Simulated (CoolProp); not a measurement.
Vapour pressure (MPa) of CF3OCH3 (HFE-143m): the reference equation beside estimates from Tc = 104.8 °C, pc = 3.645 MPa, ω = 0.289. Clausius-Clapeyron is anchored at 29.05 °C with a constant enthalpy of vaporisation of 17.43 kJ/mol.

Model: reference Helmholtz-energy equation of state, Akasaka 2012, in CoolProp.

```tsv
T (°C)	reference	Lee-Kesler	Clausius-Clapeyron	van der Waals	Redlich-Kwong	Soave-Redlich-Kwong	Peng-Robinson
29.05	0.6454	0.6509	0.6454	1.394	0.8936	0.6539	0.6456
33.15	0.7240	0.7300	0.7082	1.484	0.9828	0.7342	0.7245
37.25	0.8094	0.8159	0.7753	1.577	1.078	0.8215	0.8106
41.35	0.9022	0.9091	0.8467	1.673	1.179	0.9164	0.9041
45.45	1.003	1.010	0.9225	1.773	1.287	1.019	1.006
49.55	1.111	1.119	1.003	1.876	1.400	1.130	1.115
53.65	1.229	1.236	1.088	1.984	1.521	1.250	1.234
57.75	1.355	1.362	1.178	2.095	1.648	1.379	1.362
61.85	1.490	1.498	1.273	2.209	1.783	1.517	1.499
65.95	1.636	1.644	1.373	2.328	1.924	1.666	1.647
70.05	1.792	1.800	1.479	2.450	2.073	1.824	1.805
74.15	1.959	1.967	1.589	2.577	2.229	1.994	1.974
78.25	2.138	2.146	1.705	2.707	2.393	2.175	2.155
```

Absolute difference from the reference over all 13 rows, mean and median: Lee-Kesler 0.6 and 0.6 %, Clausius-Clapeyron 10.9 and 11.5 %, van der Waals 65.3 and 61.4 %, Redlich-Kwong 24.3 and 23.8 %, Soave-Redlich-Kwong 1.7 and 1.7 %, Peng-Robinson 0.4 and 0.4 %.
